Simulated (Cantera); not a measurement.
An isothermal, constant-pressure homogeneous reactor starts with 0.585 % C₂H₆, 0.278 % O₂, 99.1 % N₂, equivalence ratio 7.4, at 1225 K and 0.810 bar.

Detailed kinetics in Cantera: GRI-Mech 3.0 (53 species, 325 reactions). GRI-Mech 3.0 stops at C3 and has no aromatics, soot or wall deposition, so with more carbon than oxygen in the feed, carbon stays in small species such as C2H2 where larger ones or solid carbon would form.

**Question.** Predict: x(C₂H₆) at 20.0 s; x(O₂) at 20.0 s; x(HCN) at 20.0 s; x(CH₂O) at 20.0 s; x(NO) at 20.0 s.

**Answer.** 
- x(C₂H₆) at 20.0 s: 1.77e-7 (gas-phase equilibrium 2.14e-8)
- x(O₂) at 20.0 s: 3.08e-7 (gas-phase equilibrium <1e-12)
- x(HCN) at 20.0 s: 2.74e-8 (gas-phase equilibrium 0.00507)
- x(CH₂O) at 20.0 s: 2.41e-9 (gas-phase equilibrium 2.88e-11)
- x(NO) at 20.0 s: 1.11e-9 (gas-phase equilibrium <1e-12)
